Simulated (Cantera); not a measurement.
## Premixed flame

A freely propagating, adiabatic, planar premixed flame of C2H6 : O2 : N2 = 1 : 2.6 : 13.2 (molar parts), unburnt at 350 K and 3.65 atm; mixture-averaged transport, grid criteria slope 0.08 and curve 0.16, no radiation.

Model: GRI-Mech 3.0 (53 species, 325 reactions), integrated in Cantera. Burning velocities carry a grid error of a few per cent, more on coarse grids.

| z (mm) | T (K) | u (m/s) | x C2H6 | x O2 | x H2 | x HO2 | x H2O2 | x CH2 |
|---|---|---|---|---|---|---|---|---|
| -1.17 | 350 | 0.0984 | 0.0594 | 0.154 | 0.00217 | <1e-8 | 1.08e-7 | <1e-8 |
| -0.778 | 356 | 0.100 | 0.0591 | 0.153 | 0.00579 | 1.47e-7 | 1.66e-6 | <1e-8 |
| -0.584 | 379 | 0.107 | 0.0586 | 0.151 | 0.00996 | 8.67e-7 | 8.66e-6 | <1e-8 |
| -0.389 | 498 | 0.143 | 0.0553 | 0.140 | 0.0168 | 8.09e-6 | 4.95e-5 | <1e-8 |
| -0.195 | 907 | 0.267 | 0.0373 | 0.0989 | 0.0254 | 9.46e-5 | 0.000192 | <1e-8 |
| -0.0973 | 1248 | 0.375 | 0.0161 | 0.0612 | 0.0296 | 0.000235 | 0.000140 | 4.82e-8 |
| 0 | 1579 | 0.481 | 0.00106 | 0.0241 | 0.0319 | 5.29e-5 | 1.85e-6 | 4.50e-6 |
| 0.0973 | 1740 | 0.530 | 2.76e-5 | 0.00743 | 0.0319 | 9.24e-6 | 3.26e-7 | 6.90e-6 |
| 0.195 | 1795 | 0.546 | 6.66e-6 | 0.00260 | 0.0324 | 2.45e-6 | 1.07e-7 | 3.34e-6 |
| 0.389 | 1824 | 0.554 | 1.65e-6 | 0.000582 | 0.0337 | 3.40e-7 | 1.78e-8 | 7.37e-7 |
| 0.778 | 1833 | 0.557 | 3.63e-7 | 0.000112 | 0.0350 | 3.29e-8 | <1e-8 | 1.20e-7 |
| 1.56 | 1836 | 0.557 | 1.30e-7 | 1.79e-5 | 0.0362 | <1e-8 | <1e-8 | 4.03e-8 |
| 3.11 | 1836 | 0.557 | 8.81e-8 | 1.29e-6 | 0.0373 | <1e-8 | <1e-8 | 2.87e-8 |
x: mole fraction of selected species; z is measured from the peak of heat release.

| Quantity | Value |
|---|---|
| laminar burning velocity | 9.81 cm/s |
| thermal thickness | 0.389 mm |
| peak x(H2) | 0.0392 |
| peak x(HO2) | 0.000241 |
| peak x(H2O2) | 0.000217 |
| peak x(CH2) | 7.70e-6 |
